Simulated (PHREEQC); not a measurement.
PHREEQC input (ion-association model, wateq4f.dat):

```
SOLUTION 1
  temp 25
  units mol/kgw
  pH 7 charge
  Li 0.013
  Si 1.4e-05
  C(4) 0.00015
  K 0.0003
END
```

Output:

```
Initial solution 1.

-----------------------------Solution composition------------------------------

	Elements           Molality       Moles

	C(4)              1.500e-04   1.500e-04
	K                 3.000e-04   3.000e-04
	Li                1.300e-02   1.300e-02
	Si                1.400e-05   1.400e-05

----------------------------Description of solution----------------------------

                                       pH  =  12.061      Charge balance
                                       pe  =   4.000
                        Activity of water  =   1.000
                 Ionic strength (mol/kgw)  =   1.345e-02
                       Mass of water (kg)  =   1.000e+00
                 Total alkalinity (eq/kg)  =   1.330e-02
                       Total CO2 (mol/kg)  =   1.500e-04
                       Temperature (°C)  =  25.00
                  Electrical balance (eq)  =   2.776e-17
 Percent error, 100*(Cat-|An|)/(Cat+|An|)  =   0.00
                               Iterations  =  11
                                  Total H  = 1.110255e+02
                                  Total O  = 5.551971e+01

----------------------------Distribution of species----------------------------

                                               Log       Log       Log    mole V
   Species          Molality    Activity  Molality  Activity     Gamma  cm³/mol

   OH-             1.299e-02   1.152e-02    -1.887    -1.939    -0.052     (0)
   H+              9.616e-13   8.689e-13   -12.017   -12.061    -0.044      0.00
   H2O             5.551e+01   9.996e-01     1.744    -0.000     0.000     18.07
C(4)          1.500e-04
   CO3-2           1.480e-04   9.423e-05    -3.830    -4.026    -0.196     (0)
   HCO3-           1.955e-06   1.746e-06    -5.709    -5.758    -0.049     (0)
   CO2             3.402e-12   3.412e-12   -11.468   -11.467     0.001     (0)
H(0)          1.066e-35
   H2              5.328e-36   5.345e-36   -35.273   -35.272     0.001     (0)
K             3.000e-04
   K+              3.000e-04   2.662e-04    -3.523    -3.575    -0.052     (0)
Li            1.300e-02
   Li+             1.300e-02   1.164e-02    -1.886    -1.934    -0.048     (0)
O(0)          2.907e-22
   O2              1.453e-22   1.458e-22   -21.838   -21.836     0.001     (0)
Si            1.400e-05
   H3SiO4-         1.256e-05   1.116e-05    -4.901    -4.952    -0.051     (0)
   H2SiO4-2        1.373e-06   8.738e-07    -5.862    -6.059    -0.196     (0)
   H4SiO4          6.557e-08   6.577e-08    -7.183    -7.182     0.001     (0)

------------------------------Saturation indices-------------------------------

  Phase               SI** log IAP   log K(298 K,   1 atm)

  Chalcedony       -3.63     -7.18   -3.55  SiO2
  CO2(g)          -10.00    -11.47   -1.47  CO2
  Cristobalite     -3.59     -7.18   -3.59  SiO2
  H2(g)           -32.12    -35.27   -3.15  H2
  H2O(g)           -1.51     -0.00    1.51  H2O
  O2(g)           -18.94    -21.84   -2.89  O2
  Quartz           -3.20     -7.18   -3.98  SiO2
  Silicagel        -4.16     -7.18   -3.02  SiO2
  SiO2(a)          -4.47     -7.18   -2.71  SiO2

**For a gas, SI = log10(fugacity). Fugacity = pressure * phi / 1 atm.
  For ideal gases, phi = 1.
```

This is a speciation only: nothing precipitates in the calculation. Rows of some solids may be left out of the saturation table. The pe isn't typed and stays at its default of 4, so the indices of metals, sulfur and redox gases mean little.
